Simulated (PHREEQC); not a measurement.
Part of a PHREEQC output (ion-association model, phreeqc.dat) (species under 1e-09 mol/kgw left out):

```
Initial solution 1.

-----------------------------Solution composition------------------------------

	Elements           Molality       Moles

	Cl                4.300e-04   4.300e-04
	F                 2.200e-02   2.200e-02
	K                 4.300e-04   4.300e-04
	Na                2.400e-04   2.400e-04
	S(6)              1.200e-04   1.200e-04

----------------------------Description of solution----------------------------

                                       pH  =   2.430      Charge balance
                                       pe  =   4.000
    Specific Conductance (µS/cm,  20°C)  = 1425
                        Density (g/cm³)  =   0.99846
                               Volume (L)  =   1.00203
                        Activity of water  =   1.000
                 Ionic strength (mol/kgw)  =   4.738e-03
                       Mass of water (kg)  =   1.000e+00
                 Total alkalinity (eq/kg)  =  -2.200e-02
                       Temperature (°C)  =  20.00
                  Electrical balance (eq)  =   7.280e-14
 Percent error, 100*(Cat-|An|)/(Cat+|An|)  =   0.00
                               Iterations  =   7
                                  Total H  = 1.110344e+02
                                  Total O  = 5.550670e+01

----------------------------Distribution of species----------------------------

                                               Log       Log       Log    mole V
   Species          Molality    Activity  Molality  Activity     Gamma  cm³/mol

   H+              3.974e-03   3.718e-03    -2.401    -2.430    -0.029      0.00
   H2O             5.551e+01   9.995e-01     1.744    -0.000     0.000     18.05
Cl            4.300e-04
   Cl-             4.300e-04   3.994e-04    -3.367    -3.399    -0.032     17.94
F             2.200e-02
   HF              1.776e-02   1.778e-02    -1.751    -1.750     0.000     12.26
   F-              3.753e-03   3.485e-03    -2.426    -2.458    -0.032     -1.35
   HF2-            2.453e-04   2.279e-04    -3.610    -3.642    -0.032     21.84
   NaF             4.461e-07   4.466e-07    -6.351    -6.350     0.000      7.06
K             4.300e-04
   K+              4.298e-04   3.991e-04    -3.367    -3.399    -0.032      8.87
   KSO4-           1.959e-07   1.824e-07    -6.708    -6.739    -0.031     34.00
Na            2.400e-04
   Na+             2.395e-04   2.227e-04    -3.621    -3.652    -0.031     -1.71
   NaF             4.461e-07   4.466e-07    -6.351    -6.350     0.000      7.06
   NaSO4-          8.253e-08   7.683e-08    -7.083    -7.114    -0.031     14.18
S(6)          1.200e-04
   SO4-2           9.487e-05   7.109e-05    -4.023    -4.148    -0.125     13.93
   HSO4-           2.485e-05   2.309e-05    -4.605    -4.637    -0.032     39.94
   KSO4-           1.959e-07   1.824e-07    -6.708    -6.739    -0.031     34.00
   NaSO4-          8.253e-08   7.683e-08    -7.083    -7.114    -0.031     14.18

------------------------------Saturation indices-------------------------------

  Phase               SI** log IAP   log K(293 K,   1 atm)

  H2(g)           -12.90    -15.99   -3.09  H2
  H2O(g)           -1.63     -0.00    1.63  H2O
  Halite           -8.62     -7.05    1.57  NaCl
  O2(g)           -59.19    -62.05   -2.85  O2
  Sylvite          -7.67     -6.80    0.87  KCl

**For a gas, SI = log10(fugacity). Fugacity = pressure * phi / 1 atm.
  For ideal gases, phi = 1.
```

Question: What share of the F does its main species hold, and what mean charge does dissolved F carry?

Answer: HF holds 81 % of the F; over all its species the charge per F is -0.18.

No solid was allowed to form. Complexes and solids missing from the database can't appear. Rows of some solids may be left out of the saturation table. The pe isn't typed and stays at its default of 4, so the indices of metals, sulfur and redox gases mean little. The printed conductance leaves out ions that have no diffusion coefficient in the database.
